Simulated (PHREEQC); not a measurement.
Part of a PHREEQC output (ion-association model, phreeqc.dat) (species under 1e-09 mol/kgw left out):

```
Initial solution 1.

-----------------------------Solution composition------------------------------

	Elements           Molality       Moles

	Ca                1.200e-02   1.200e-02
	Cl                7.130e-03   7.130e-03
	Fe(3)             7.430e-04   7.430e-04
	K                 5.760e-04   5.760e-04
	Mg                1.920e-05   1.920e-05
	Na                2.870e-04   2.870e-04
	S(6)              9.550e-03   9.550e-03
	Si                9.920e-06   9.920e-06

----------------------------Description of solution----------------------------

                                       pH  =   3.700
                                       pe  =  11.800
    Specific Conductance (µS/cm,  25°C)  = 2288
                        Density (g/cm³)  =   0.99868
                               Volume (L)  =   1.00306
                        Activity of water  =   1.000
                 Ionic strength (mol/kgw)  =   3.662e-02
                       Mass of water (kg)  =   1.000e+00
                 Total alkalinity (eq/kg)  =  -9.956e-04
                       Temperature (°C)  =  25.00
                  Electrical balance (eq)  =   4.100e-04
 Percent error, 100*(Cat-|An|)/(Cat+|An|)  =   1.00
                               Iterations  =  11
                                  Total H  = 1.110136e+02
                                  Total O  = 5.554526e+01

----------------------------Distribution of species----------------------------

                                               Log       Log       Log    mole V
   Species          Molality    Activity  Molality  Activity     Gamma  cm³/mol

   H+              2.303e-04   1.995e-04    -3.638    -3.700    -0.062      0.00
   H2O             5.551e+01   9.995e-01     1.744    -0.000     0.000     18.07
Ca            1.200e-02
   Ca+2            9.259e-03   4.738e-03    -2.033    -2.324    -0.291    -17.69
   CaSO4           2.736e-03   2.759e-03    -2.563    -2.559     0.004      7.50
   CaHSO4+         4.314e-06   3.619e-06    -5.365    -5.441    -0.076     (0)
Cl            7.130e-03
   Cl-             7.129e-03   5.945e-03    -2.147    -2.226    -0.079     18.22
   FeCl+2          1.449e-06   7.314e-07    -5.839    -6.136    -0.297     (0)
   FeCl2+          2.304e-08   1.942e-08    -7.637    -7.712    -0.074     (0)
Fe(3)         7.430e-04
   FeOH+2          2.611e-04   1.318e-04    -3.583    -3.880    -0.297     (0)
   Fe(OH)2+        2.585e-04   2.186e-04    -3.588    -3.660    -0.073     (0)
   FeSO4+          1.736e-04   1.463e-04    -3.761    -3.835    -0.074     (0)
   Fe+3            1.483e-05   4.074e-06    -4.829    -5.390    -0.561     (0)
   Fe(SO4)2-       1.250e-05   1.048e-05    -4.903    -4.980    -0.076     (0)
   Fe2(OH)2+4      7.775e-06   4.673e-07    -5.109    -6.330    -1.221     (0)
   Fe3(OH)4+5      1.726e-06   2.134e-08    -5.763    -7.671    -1.908     (0)
   FeCl+2          1.449e-06   7.314e-07    -5.839    -6.136    -0.297     (0)
   FeHSO4+2        1.579e-07   7.816e-08    -6.802    -7.107    -0.305     (0)
   Fe(OH)3         1.399e-07   1.411e-07    -6.854    -6.851     0.004     (0)
   FeCl2+          2.304e-08   1.942e-08    -7.637    -7.712    -0.074     (0)
K             5.760e-04
   K+              5.632e-04   4.691e-04    -3.249    -3.329    -0.079      9.14
   KSO4-           1.277e-05   1.079e-05    -4.894    -4.967    -0.073     34.26
Mg            1.920e-05
   Mg+2            1.374e-05   7.167e-06    -4.862    -5.145    -0.283    -21.39
   MgSO4           5.456e-06   5.502e-06    -5.263    -5.259     0.004      5.84
Na            2.870e-04
   Na+             2.824e-04   2.378e-04    -3.549    -3.624    -0.075     -1.25
   NaSO4-          4.616e-06   3.903e-06    -5.336    -5.409    -0.073     15.15
S(6)          9.550e-03
   SO4-2           6.512e-03   3.275e-03    -2.186    -2.485    -0.299     15.12
   CaSO4           2.736e-03   2.759e-03    -2.563    -2.559     0.004      7.50
   FeSO4+          1.736e-04   1.463e-04    -3.761    -3.835    -0.074     (0)
   HSO4-           7.574e-05   6.353e-05    -4.121    -4.197    -0.076     40.42
   KSO4-           1.277e-05   1.079e-05    -4.894    -4.967    -0.073     34.26
   Fe(SO4)2-       1.250e-05   1.048e-05    -4.903    -4.980    -0.076     (0)
   MgSO4           5.456e-06   5.502e-06    -5.263    -5.259     0.004      5.84
   NaSO4-          4.616e-06   3.903e-06    -5.336    -5.409    -0.073     15.15
   CaHSO4+         4.314e-06   3.619e-06    -5.365    -5.441    -0.076     (0)
   FeHSO4+2        1.579e-07   7.816e-08    -6.802    -7.107    -0.305     (0)
Si            9.920e-06
   H4SiO4          9.920e-06   1.000e-05    -5.003    -5.000     0.004     52.08

------------------------------Saturation indices-------------------------------

  Phase               SI** log IAP   log K(298 K,   1 atm)

  Chalcedony       -1.45     -5.00   -3.55  SiO2
  Chrysotile      -35.43     -3.23   32.20  Mg3Si2O5(OH)4
  Fe(OH)3(a)        0.82      5.71    4.89  Fe(OH)3
  Goethite          6.71      5.71   -1.00  FeOOH
  Gypsum           -0.23     -4.81   -4.58  CaSO4:2H2O
  H2(g)           -31.05    -34.15   -3.10  H2
  H2O(g)           -1.50     -0.00    1.50  H2O
  Halite           -7.42     -5.85    1.57  NaCl
  Hematite         15.43     11.42   -4.01  Fe2O3
  Jarosite-K        6.94     -2.27   -9.21  KFe3(SO4)2(OH)6
  O2(g)           -21.19    -24.08   -2.89  O2
  Quartz           -1.02     -5.00   -3.98  SiO2
  Sepiolite       -26.25    -10.49   15.76  Mg2Si3O7.5OH:3H2O
  Sepiolite(d)    -29.15    -10.49   18.66  Mg2Si3O7.5OH:3H2O
  SiO2(a)          -2.29     -5.00   -2.71  SiO2
  Sylvite          -6.45     -5.55    0.90  KCl
  Talc            -34.63    -13.23   21.40  Mg3Si4O10(OH)2

**For a gas, SI = log10(fugacity). Fugacity = pressure * phi / 1 atm.
  For ideal gases, phi = 1.
```

Problem. What share of the Na does its main species hold, and what mean charge does dissolved Na carry?

Solution. Na+ holds 98 % of the Na; over all its species the charge per Na is 0.97.

No solid was allowed to form. Saturation is exceeded, for instance for Jarosite-K, Fe(OH)3(a); the values hold only as long as no solid forms. Complexes and solids missing from the database can't appear. Rows of some solids may be left out of the saturation table. The printed conductance leaves out ions that have no diffusion coefficient in the database.
